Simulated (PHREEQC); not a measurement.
Part of a PHREEQC output (ion-association model, wateq4f.dat) (species under 1e-09 mol/kgw left out):

```
Initial solution 1.

-----------------------------Solution composition------------------------------

	Elements           Molality       Moles

	Ca                1.170e-03   1.170e-03
	Cl                1.780e-03   1.780e-03
	K                 3.210e-04   3.210e-04
	Mg                1.460e-03   1.460e-03
	N(5)              1.020e-06   1.020e-06
	Na                5.540e-04   5.540e-04
	S(6)              2.880e-03   2.880e-03

----------------------------Description of solution----------------------------

                                       pH  =   3.140
                                       pe  =   8.000
                        Activity of water  =   1.000
                 Ionic strength (mol/kgw)  =   1.050e-02
                       Mass of water (kg)  =   1.000e+00
                 Total alkalinity (eq/kg)  =  -9.280e-04
                       Temperature (°C)  =  31.00
                  Electrical balance (eq)  =  -4.780e-04
 Percent error, 100*(Cat-|An|)/(Cat+|An|)  =  -3.89
                               Iterations  =   4
                                  Total H  = 1.110134e+02
                                  Total O  = 5.551774e+01

----------------------------Distribution of species----------------------------

                                               Log       Log       Log    mole V
   Species          Molality    Activity  Molality  Activity     Gamma  cm³/mol

   H+              7.953e-04   7.244e-04    -3.099    -3.140    -0.041      0.00
   H2O             5.551e+01   9.999e-01     1.744    -0.000     0.000     18.10
Ca            1.170e-03
   Ca+2            9.702e-04   6.424e-04    -3.013    -3.192    -0.179     (0)
   CaSO4           1.988e-04   1.992e-04    -3.702    -3.701     0.001     (0)
   CaHSO4+         1.018e-06   9.152e-07    -5.992    -6.038    -0.046     (0)
Cl            1.780e-03
   Cl-             1.780e-03   1.597e-03    -2.750    -2.797    -0.047     (0)
K             3.210e-04
   K+              3.174e-04   2.848e-04    -3.498    -3.545    -0.047     (0)
   KSO4-           3.616e-06   3.262e-06    -5.442    -5.486    -0.045     (0)
Mg            1.460e-03
   Mg+2            1.152e-03   7.683e-04    -2.938    -3.114    -0.176     (0)
   MgSO4           3.076e-04   3.083e-04    -3.512    -3.511     0.001     (0)
N(5)          1.020e-06
   NO3-            1.020e-06   9.133e-07    -5.991    -6.039    -0.048     (0)
Na            5.540e-04
   Na+             5.498e-04   4.948e-04    -3.260    -3.306    -0.046     (0)
   NaSO4-          4.198e-06   3.788e-06    -5.377    -5.422    -0.045     (0)
S(6)          2.880e-03
   SO4-2           2.233e-03   1.471e-03    -2.651    -2.832    -0.181     (0)
   MgSO4           3.076e-04   3.083e-04    -3.512    -3.511     0.001     (0)
   CaSO4           1.988e-04   1.992e-04    -3.702    -3.701     0.001     (0)
   HSO4-           1.317e-04   1.185e-04    -3.880    -3.926    -0.046     (0)
   NaSO4-          4.198e-06   3.788e-06    -5.377    -5.422    -0.045     (0)
   KSO4-           3.616e-06   3.262e-06    -5.442    -5.486    -0.045     (0)
   CaHSO4+         1.018e-06   9.152e-07    -5.992    -6.038    -0.046     (0)

------------------------------Saturation indices-------------------------------

  Phase               SI** log IAP   log K(304 K,   1 atm)

  Brucite         -13.28      3.17   16.45  Mg(OH)2
  Epsomite         -3.85     -5.95   -2.10  MgSO4:7H2O
  Gypsum           -1.44     -6.02   -4.58  CaSO4:2H2O
  H2(g)           -22.28    -25.46   -3.18  H2
  H2O(g)           -1.36     -0.00    1.36  H2O
  Halite           -7.70     -6.10    1.60  NaCl
  Mirabilite       -8.60     -9.44   -0.84  Na2SO4:10H2O
  O2(g)           -36.64    -39.57   -2.93  O2
  Portlandite     -19.26      3.09   22.35  Ca(OH)2
  Thenardite       -9.26     -9.44   -0.19  Na2SO4

**For a gas, SI = log10(fugacity). Fugacity = pressure * phi / 1 atm.
  For ideal gases, phi = 1.
```

Task: What share of the Mg does its main species hold, and what mean charge does dissolved Mg carry?

Result: Mg+2 holds 79 % of the Mg; over all its species the charge per Mg is 1.58.

No solid was allowed to form. Rows of some solids may be left out of the saturation table.
